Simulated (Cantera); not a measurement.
Cantera run:

```python
import numpy as np
import cantera as ct

gas_names = """
    C CCL CCLF3 CCL2 CCL2F2 CCL3 CCL3F CCL4 CF CF2 CF3 CF4 CH CHCL CHCLF2 CHCL2F CHCL3 CHF3 CH2 CH2CLF
    CH2CL2 CH2F2 CH3 CH3CL CH3F CH4 C2 C2CL2 C2CL4 C2CL6 C2F2 C2F4 C2H C2HCL C2HF C2H2,acetylene
    C2H2,vinylidene C2H3,vinyl C2H4 C2H5 C2H6 C3 C3H3,propargyl C3H4,allene C3H4,propyne C3H4,cyclo-
    C3H5,allyl C3H6,propylene C3H6,cyclo- C3H7,n-propyl C3H7,i-propyl C3H8 C4 C4H2 C4H4,1,3-cyclo-
    C4H6,butadiene C4H6,2-butyne C4H6,cyclo- C4H8,1-butene C4H8,cis2-buten C4H8,tr2-butene
    C4H8,isobutene C4H8,cyclo- C4H9,n-butyl C4H9,i-butyl C4H9,s-butyl C4H9,t-butyl C4H10,isobutane
    C4H10,n-butane C5 C5H6,1,3cyclo- C5H8,cyclo- C5H10,1-pentene C5H10,cyclo- C5H11,pentyl
    C5H11,t-pentyl C5H12,n-pentane C5H12,i-pentane CH3C(CH3)2CH3 C6H2 C6H5,phenyl C6H6 C6H10,cyclo-
    C6H12,1-hexene C6H12,cyclo- C6H13,n-hexyl C7H7,benzyl C7H8 C7H14,1-heptene C7H15,n-heptyl
    C7H16,n-heptane C8H8,styrene C8H10,ethylbenz C8H16,1-octene C8H17,n-octyl C8H18,isooctane
    C8H18,n-octane C9H19,n-nonyl C10H8,naphthale C10H21,n-decyl C12H9,o-bipheny C12H10,bipheny CL CLF
    CLF3 CL2 F F2 H HCL HF H2 H2F2 H3F3 H4F4 H5F5 H6F6 H7F7
""".split()
cond_names = """
    C(gr) C6H6(L) C7H8(L) C8H18(L),n-octa
""".split()


def load(file, names, dense=False):
    # The tables refer to 1 bar. Condensed volumes are neglected.
    table = {s.name: s for s in ct.Species.list_from_file(file)}
    out = []
    for n in names:
        d = dict(table[n].input_data)
        d["thermo"] = dict(d["thermo"], **{"reference-pressure": 1e5})
        if dense:
            d["equation-of-state"] = {"model": "constant-volume", "density": "1e6 g/cm^3"}
        out.append(ct.Species.from_dict(d))
    return out


gas = ct.Solution(thermo="ideal-gas", species=load("nasa_gas.yaml", gas_names))
cond = {s.name: ct.Solution(thermo="fixed-stoichiometry", species=[s], name=s.name)
        for s in load("nasa_condensed.yaml", cond_names, dense=True)}
atoms = {
    'c-C4F8': {'C': 4, 'F': 8},
    'HCl': {'H': 1, 'CL': 1},
}
top_T = {'C(gr)': 4500}  # K; cautious upper limits of use, not melting points


def equilibrate(T, P, feed):
    n = {}
    for name, mol in feed.items():
        for a, k in atoms[name].items():
            n[a] = n.get(a, 0.0) + k * mol
    gas.TPX = T, P, n
    mass = sum(n.values()) * gas.mean_molecular_weight
    gas.equilibrate("TP")
    valid = [c for c in cond.values() if c.min_temp <= T <= top_T.get(c.name, c.max_temp)]
    mix = ct.Mixture([(gas, mass / gas.mean_molecular_weight)] + [(c, 0.0) for c in valid])
    mix.T, mix.P = T, P
    mix.equilibrate("TP", solver="gibbs", rtol=1e-10, max_steps=50000)
    return mix


results = []
feed = {'c-C4F8': 1, 'HCl': 0.056}  # mol
T = 2625  # K
P = 13000  # Pa
mix = equilibrate(T, P, feed)
results.append((T, P, feed, dict(zip(mix.species_names, mix.species_moles))))
x = sorted(zip(gas.X, gas.species_names), reverse=True)
print(f"T = {T:g} K  P = {P:g} Pa  gas = {mix.phase_moles(0):.4g} mol")
print("   x: " + "  ".join(f"{s} {v:.3e}" for v, s in x if v > 0.0001))
print("   condensed (mol): " + ("  ".join(f"{mix.phase(i).name} {mix.phase_moles(i):.4g}"
      for i in range(1, mix.n_phases) if mix.phase_moles(i) > 1e-12) or "none"))
```

Output:

```
T = 2625 K  P = 13000 Pa  gas = 4.168 mol
   x: CF2 5.299e-01  F 2.873e-01  CF4 1.183e-01  CF3 2.394e-02  CF 1.352e-02  HF 1.343e-02  CL 1.338e-02
   condensed (mol): C(gr) 1.141
```

Equilibrium computed with Cantera from the NASA thermochemical tables; the gas is ideal and each condensed phase is pure. The feed counts by its element totals alone. The tables' values for C2F4 are old estimates; treat these amounts as uncertain. Gases not in the tables: C2F6 and larger saturated fluorocarbons.
